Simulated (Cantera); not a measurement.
Predominance diagram of Fe at 1650 K against the partial pressures of O2 and H2O (log10, bar). Source: NASA polynomial tables (part measured, part estimated), evaluated in Cantera. Candidates: Fe(γ), FeO(s), FeO(l), Fe2O3(s), Fe3O4(s). Only these pure phases compete in this equilibrium. FeO: taken at fixed stoichiometry.

**Question.** Which phase is stable at these pairs, and which metal-bearing vapour leads over it? (-12.8, -3.6); (-2.1, -6.2); (-7.4, -1.8); (-6.4, -3.6); (-14.9, -7.1); (-8.5, -8); (-9.6, -6.2)

**Answer.** 
```tsv
log p(O2)	log p(H2O)	phase	chief vapour	log p (bar)
-12.8	-3.6	Fe(γ)	Fe	-5.6
-2.1	-6.2	Fe3O4(s)	FeO	-8.7
-7.4	-1.8	FeO(l)	Fe(OH)2	-6.0
-6.4	-3.6	FeO(l)	Fe	-7.6
-14.9	-7.1	Fe(γ)	Fe	-5.6
-8.5	-8	FeO(l)	Fe	-6.6
-9.6	-6.2	FeO(l)	Fe	-6.0
```
